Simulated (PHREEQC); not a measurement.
0.058 mol of Quartz (SiO2) reacts with 1 kg of water at 25 °C by the database's rate law, with 0.85 m² per mol, salt factor 1. Oxygen alone is held at its pressure in air (log pO2 = -0.68). The system is closed to CO2. Precipitation was switched off in this run.

Base run: PHREEQC, ion-association model, phreeqc.dat. Each further column changes one thing. The table gives dissolved Si (mol/kgw).

```csv
time (s),base,surface area ten times larger,temperature from 25 to 40 °C
10000,1.00e-11,1.00e-10,5.70e-11
25100,2.51e-11,2.51e-10,1.43e-10
39800,3.99e-11,3.99e-10,2.27e-10
100000,1.00e-10,1.00e-9,5.70e-10
251000,2.51e-10,2.51e-9,1.43e-9
398000,3.99e-10,3.99e-9,2.27e-9
1000000,1.00e-9,1.00e-8,5.70e-9
2510000,2.51e-9,2.51e-8,1.43e-8
3980000,3.99e-9,3.99e-8,2.27e-8
1.00e7,1.00e-8,1.00e-7,5.70e-8
```

 Away from 25 °C the constants follow the database's enthalpies or fits; those with neither stay at their 25 °C values.
